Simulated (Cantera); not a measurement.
Cantera with NASA thermochemical tables; ideal gases at 1 bar, condensed phases pure. Values are per mole of reaction as written; species without (g) are pure solids or liquids, kept so even where they would boil at 1 bar.

Zr + H₂O₂(g) ⇌ H₂(g) + ZrO₂(g), with ΔH° = -149.9 kJ and ΔS° = 131.1 J/K at 300 K.

How far is the shortcut ΔG° ≈ ΔH°(300 K) − T·ΔS°(300 K) from the full temperature-dependent value at 1873, 1923, 1973, 2023, 2073 K?


```
T (K)  shortcut (kJ)  full (kJ)  difference (kJ)  difference in log10 K  condensed phases
-----  -------------  ---------  ---------------  ---------------------  ----------------
1873          -395.4     -394.8             -0.6                   0.02             Zr(β)
1923          -401.9     -401.0             -0.9                   0.03             Zr(β)
1973          -408.5     -407.2             -1.3                   0.03             Zr(β)
2023          -415.0     -413.3             -1.7                   0.04             Zr(β)
2073          -421.6     -419.5             -2.1                   0.05             Zr(β)
```
The shortcut ignores heat capacities and the phase changes listed.
